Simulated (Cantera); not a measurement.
# Stirred combustor or abatement burner

A perfectly stirred reactor is fed with 7.75 % C2H4, 19.4 % O2, 72.9 % N2, equivalence ratio 1.2, at 1.01 bar; it is adiabatic with a 575 K inlet, and is followed from long to short residence time, starting on the burning branch (τ in s: 0.15, 0.064, 0.027, 0.011, 0.0048, 0.002, 0.00085, 0.00036, 0.00015, 6.4e-05, 2.7e-05, 1.1e-05, 4.8e-06).

Cantera simulation using GRI-Mech 3.0 (53 species, 325 reactions); the numbers are that mechanism's predictions, not measurements. GRI-Mech 3.0 was tuned for natural gas; its chemistry of ethylene as a main component is partial and can be far from experiment.

```csv
τ (s),T (K),x C2H4,x O2,x CH2,x CO2,x CH4,x C2H6,x H
0.15,2497,3.69e-7,0.00236,7.61e-8,0.0820,5.26e-8,<1e-12,0.00343
0.064,2491,8.30e-7,0.00259,1.69e-7,0.0816,1.08e-7,<1e-12,0.00365
0.027,2479,1.82e-6,0.00308,3.60e-7,0.0809,1.99e-7,<1e-12,0.00409
0.011,2454,3.93e-6,0.00400,7.34e-7,0.0795,3.27e-7,2.35e-12,0.00497
0.0048,2417,7.71e-6,0.00535,1.32e-6,0.0774,4.73e-7,5.72e-12,0.00633
0.0020,2363,1.55e-5,0.00727,2.34e-6,0.0745,6.98e-7,1.50e-11,0.00846
0.00085,2301,3.13e-5,0.00946,4.06e-6,0.0713,1.13e-6,4.14e-11,0.0111
0.00036,2236,6.64e-5,0.0119,7.36e-6,0.0680,2.11e-6,1.33e-10,0.0139
0.00015,2173,0.000154,0.0149,1.45e-5,0.0639,4.73e-6,5.55e-10,0.0160
6.4e-5,2108,0.000392,0.0198,3.07e-5,0.0572,1.26e-5,3.28e-9,0.0165
2.7e-5,1985,0.00139,0.0329,7.30e-5,0.0420,5.63e-5,5.84e-8,0.0136
1.1e-5,575,0.0775,0.194,<1e-12,<1e-12,<1e-12,<1e-12,<1e-12
4.8e-6,575,0.0775,0.194,<1e-12,<1e-12,<1e-12,<1e-12,<1e-12
```
x: mole fraction; the columns are a selection and need not sum to one.
